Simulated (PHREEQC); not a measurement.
PHREEQC input (ion-association model, wateq4f.dat):

```
SOLUTION 1
  temp 20
  units mmol/kgw
  pH 7 charge
  Cl 3.1
  S(6) 14.88
  Mn(2) 0.88
  Na 28
END
```

Output (species under 1e-08 mol/kgw left out):

```
Initial solution 1.

-----------------------------Solution composition------------------------------

	Elements           Molality       Moles

	Cl                3.100e-03   3.100e-03
	Mn(2)             8.800e-04   8.800e-04
	Na                2.800e-02   2.800e-02
	S(6)              1.488e-02   1.488e-02

----------------------------Description of solution----------------------------

                                       pH  =   2.765      Charge balance
                                       pe  =   4.000
                        Activity of water  =   0.999
                 Ionic strength (mol/kgw)  =   4.364e-02
                       Mass of water (kg)  =   1.000e+00
                 Total alkalinity (eq/kg)  =  -3.100e-03
                       Temperature (°C)  =  20.00
                  Electrical balance (eq)  =   3.816e-12
 Percent error, 100*(Cat-|An|)/(Cat+|An|)  =   0.00
                               Iterations  =   6
                                  Total H  = 1.110155e+02
                                  Total O  = 5.556574e+01

----------------------------Distribution of species----------------------------

                                               Log       Log       Log    mole V
   Species          Molality    Activity  Molality  Activity     Gamma  cm³/mol

   H+              1.995e-03   1.716e-03    -2.700    -2.765    -0.065      0.00
   H2O             5.551e+01   9.992e-01     1.744    -0.000     0.000     18.05
Cl            3.100e-03
   Cl-             3.096e-03   2.548e-03    -2.509    -2.594    -0.085     (0)
   MnCl+           3.671e-06   3.062e-06    -5.435    -5.514    -0.079     (0)
Mn(2)         8.800e-04
   Mn+2            5.880e-04   2.950e-04    -3.231    -3.530    -0.300     (0)
   MnSO4           2.884e-04   2.913e-04    -3.540    -3.536     0.004     (0)
   MnCl+           3.671e-06   3.062e-06    -5.435    -5.514    -0.079     (0)
Na            2.800e-02
   Na+             2.720e-02   2.264e-02    -1.565    -1.645    -0.080     (0)
   NaSO4-          8.029e-04   6.722e-04    -3.095    -3.173    -0.077     (0)
S(6)          1.488e-02
   SO4-2           1.268e-02   6.119e-03    -1.897    -2.213    -0.317     (0)
   HSO4-           1.105e-03   9.175e-04    -2.957    -3.037    -0.081     (0)
   NaSO4-          8.029e-04   6.722e-04    -3.095    -3.173    -0.077     (0)
   MnSO4           2.884e-04   2.913e-04    -3.540    -3.536     0.004     (0)

------------------------------Saturation indices-------------------------------

  Phase               SI** log IAP   log K(293 K,   1 atm)

  Birnessite      -28.07     15.53   43.60  MnO2
  H2(g)           -13.53    -16.66   -3.13  H2
  H2O(g)           -1.64     -0.00    1.64  H2O
  Halite           -5.81     -4.24    1.57  NaCl
  Hausmannite     -42.76     19.53   62.29  Mn3O4
  Manganite       -16.57      8.77   25.34  MnOOH
  Mirabilite       -4.16     -5.51   -1.35  Na2SO4:10H2O
  MnCl2:4H2O      -11.21     -8.72    2.49  MnCl2:4H2O
  MnSO4            -8.61     -5.74    2.86  MnSO4
  Nsutite         -27.03     15.53   42.56  MnO2
  O2(g)           -57.85    -60.70   -2.85  O2
  Pyrochroite     -13.20      2.00   15.20  Mn(OH)2
  Pyrolusite      -26.66     15.53   42.19  MnO2
  Thenardite       -5.33     -5.50   -0.17  Na2SO4

**For a gas, SI = log10(fugacity). Fugacity = pressure * phi / 1 atm.
  For ideal gases, phi = 1.
```

This is a speciation only: nothing precipitates in the calculation. Rows of some solids may be left out of the saturation table. The pe isn't typed and stays at its default of 4, so the indices of metals, sulfur and redox gases mean little.
